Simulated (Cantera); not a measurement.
## Reactions in the system H-Na-O

Cantera with NASA thermochemical tables; ideal gases at 1 bar, condensed phases pure. Values are per mole of reaction as written; species without (g) are pure solids or liquids, kept so even where they would boil at 1 bar.

O3(g) + 6 Na(g) + 3 H2O(g) ⇌ 6 NaOH

```json
[
 {"T (K)": "300", "ΔH° (kJ)": "-2615.0", "ΔS° (J/K)": "-1339.4", "ΔG° (kJ)": "-2213.2", "log10 K": "385.35", "condensed phases": "NaOH(s)"},
 {"T (K)": "1200", "ΔH° (kJ)": "-2362.4", "ΔS° (J/K)": "-955.7", "ΔG° (kJ)": "-1215.6", "log10 K": "52.91", "condensed phases": "NaOH(l)"},
 {"T (K)": "1300", "ΔH° (kJ)": "-2344.4", "ΔS° (J/K)": "-941.2", "ΔG° (kJ)": "-1120.8", "log10 K": "45.03", "condensed phases": "NaOH(l)"},
 {"T (K)": "1400", "ΔH° (kJ)": "-2327.1", "ΔS° (J/K)": "-928.4", "ΔG° (kJ)": "-1027.3", "log10 K": "38.33", "condensed phases": "NaOH(l)"},
 {"T (K)": "1500", "ΔH° (kJ)": "-2310.7", "ΔS° (J/K)": "-917.1", "ΔG° (kJ)": "-935.0", "log10 K": "32.56", "condensed phases": "NaOH(l)"},
 {"T (K)": "1600", "ΔH° (kJ)": "-2295.0", "ΔS° (J/K)": "-907.0", "ΔG° (kJ)": "-843.8", "log10 K": "27.55", "condensed phases": "NaOH(l)"},
 {"T (K)": "1700", "ΔH° (kJ)": "-2280.2", "ΔS° (J/K)": "-898.0", "ΔG° (kJ)": "-753.6", "log10 K": "23.15", "condensed phases": "NaOH(l)"},
 {"T (K)": "1800", "ΔH° (kJ)": "-2266.2", "ΔS° (J/K)": "-890.0", "ΔG° (kJ)": "-664.2", "log10 K": "19.27", "condensed phases": "NaOH(l)"},
 {"T (K)": "1900", "ΔH° (kJ)": "-2253.0", "ΔS° (J/K)": "-882.9", "ΔG° (kJ)": "-575.6", "log10 K": "15.82", "condensed phases": "NaOH(l)"},
 {"T (K)": "2000", "ΔH° (kJ)": "-2240.5", "ΔS° (J/K)": "-876.5", "ΔG° (kJ)": "-487.6", "log10 K": "12.73", "condensed phases": "NaOH(l)"},
 {"T (K)": "2100", "ΔH° (kJ)": "-2228.8", "ΔS° (J/K)": "-870.7", "ΔG° (kJ)": "-400.2", "log10 K": "9.96", "condensed phases": "NaOH(l)"},
 {"T (K)": "2200", "ΔH° (kJ)": "-2217.7", "ΔS° (J/K)": "-865.6", "ΔG° (kJ)": "-313.4", "log10 K": "7.44", "condensed phases": "NaOH(l)"}
]
```
